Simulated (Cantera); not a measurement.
A Cantera script and what it prints.

```python
import numpy as np
import cantera as ct

gas_names = """
    AL AL2O
""".split()
cond_names = """
    AL2O3(a) AL2O3(L)
""".split()


def load(file, names, dense=False):
    # The tables refer to 1 bar. Condensed volumes are neglected.
    table = {s.name: s for s in ct.Species.list_from_file(file)}
    out = []
    for n in names:
        d = dict(table[n].input_data)
        d["thermo"] = dict(d["thermo"], **{"reference-pressure": 1e5})
        if dense:
            d["equation-of-state"] = {"model": "constant-volume", "density": "1e6 g/cm^3"}
        out.append(ct.Species.from_dict(d))
    return out


species = {s.name: s for s in load("nasa_gas.yaml", gas_names) + load("nasa_condensed.yaml", cond_names)}
# Each term lists the table entries of one substance; the one whose range holds T is used.
reactions = {
    'Al2O3 + 4 Al(g) = 3 Al2O(g)':
        [(-1, ['AL2O3(a)', 'AL2O3(L)']), (-4, ['AL']), (3, ['AL2O'])],
}


def pick(names, T):
    return next(species[n] for n in names if species[n].thermo.min_temp <= T <= species[n].thermo.max_temp)


results = []
for label, terms in reactions.items():
    print(label)
    print("     T/K   dH/kJ  dS/(J/K)   dG/kJ   log10 K")
    for T in [300, 898, 998, 1098, 1198, 1298, 1398, 1498]:
        used = [(nu, pick(names, T)) for nu, names in terms]
        dH = sum(nu * s.thermo.h(T) for nu, s in used) / 1e6
        dS = sum(nu * s.thermo.s(T) for nu, s in used) / 1e3
        dG = dH - T * dS / 1e3
        logK = -dG * 1e6 / (ct.gas_constant * T * np.log(10))
        results.append((label, T, dH, dS, dG, logK, [s.name for _, s in used]))
        print(f"{T:8g} {dH:8.1f} {dS:8.1f} {dG:8.1f} {logK:8.2f}")
```

It prints:

```
Al2O3 + 4 Al(g) = 3 Al2O(g)
     T/K   dH/kJ  dS/(J/K)   dG/kJ   log10 K
     300    -78.7     47.8    -93.0    16.19
     898    -90.6     27.3   -115.2     6.70
     998    -93.2     24.6   -117.8     6.16
    1098    -95.9     22.1   -120.1     5.71
    1198    -98.6     19.7   -122.2     5.33
    1298   -101.5     17.3   -124.0     4.99
    1398   -104.5     15.2   -125.7     4.69
    1498   -107.5     13.0   -127.1     4.43
```

Standard-state values (1 bar) from the NASA 1993 polynomials, evaluated with Cantera. Condensed species are held in their standard states even where they would react or evaporate.
